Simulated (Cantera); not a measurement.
What does this Cantera script print?

```python
import numpy as np
import cantera as ct

gas_names = """
    H H2 N NH NH2 NH3 N2 N2H2 N2H4 Ti
""".split()
cond_names = """
    Ti(a) Ti(b) Ti(L) TiN(s) TiN(L)
""".split()


def load(file, names, dense=False):
    # The tables refer to 1 bar. Condensed volumes are neglected.
    table = {s.name: s for s in ct.Species.list_from_file(file)}
    out = []
    for n in names:
        d = dict(table[n].input_data)
        d["thermo"] = dict(d["thermo"], **{"reference-pressure": 1e5})
        if dense:
            d["equation-of-state"] = {"model": "constant-volume", "density": "1e6 g/cm^3"}
        out.append(ct.Species.from_dict(d))
    return out


gas = ct.Solution(thermo="ideal-gas", species=load("nasa_gas.yaml", gas_names))
cond = {s.name: ct.Solution(thermo="fixed-stoichiometry", species=[s], name=s.name)
        for s in load("nasa_condensed.yaml", cond_names, dense=True)}
atoms = {
    'TiN': {'Ti': 1, 'N': 1},
    'H2': {'H': 2},
}
top_T = {}  # K; cautious upper limits of use, not melting points


def equilibrate(T, P, feed):
    n = {}
    for name, mol in feed.items():
        for a, k in atoms[name].items():
            n[a] = n.get(a, 0.0) + k * mol
    gas.TPX = T, P, n
    mass = sum(n.values()) * gas.mean_molecular_weight
    gas.equilibrate("TP")
    valid = [c for c in cond.values() if c.min_temp <= T <= top_T.get(c.name, c.max_temp)]
    mix = ct.Mixture([(gas, mass / gas.mean_molecular_weight)] + [(c, 0.0) for c in valid])
    mix.T, mix.P = T, P
    mix.equilibrate("TP", solver="vcs", rtol=1e-11, max_steps=5000)
    return mix


results = []
feed = {'TiN': 1, 'H2': 0.02}  # mol
T = 2723.15  # K
P = 120  # Pa
mix = equilibrate(T, P, feed)
results.append((T, P, feed, dict(zip(mix.species_names, mix.species_moles))))
print(gas.report(threshold=0.001))
for i in range(1, mix.n_phases):
    print(f"{mix.phase(i).name:16s} {mix.phase_moles(i):12.5e} mol")
```

Result:

```
       temperature   2723.2 K
          pressure   120 Pa
           density   0.00021312 kg/m^3
  mean mol. weight   40.212 kg/kmol
   phase of matter   gas

                          1 kg             1 kmol
                     ---------------   ---------------
          enthalpy         9.411e+06        3.7843e+08  J
   internal energy         8.848e+06        3.5579e+08  J
           entropy            7504.6        3.0177e+05  J/K
    Gibbs function       -1.1025e+07       -4.4334e+08  J
 heat capacity c_p            774.76             31155  J/K
 heat capacity c_v               568             22840  J/K

                      mass frac. Y      mole frac. X     chem. pot. / RT
                     ---------------   ---------------   ---------------
                 H        0.00064098           0.02557           -17.864
                N2           0.22622           0.32472           -35.875
                Ti           0.77312           0.64947           -11.496
     [   +7 minor]        2.1429e-05        0.00023642

Ti(L)             0.00000e+00 mol
TiN(s)            0.00000e+00 mol
```

Cantera equilibrium calculation (NASA polynomials, part measured and part estimated; ideal gas, pure solids and liquids).
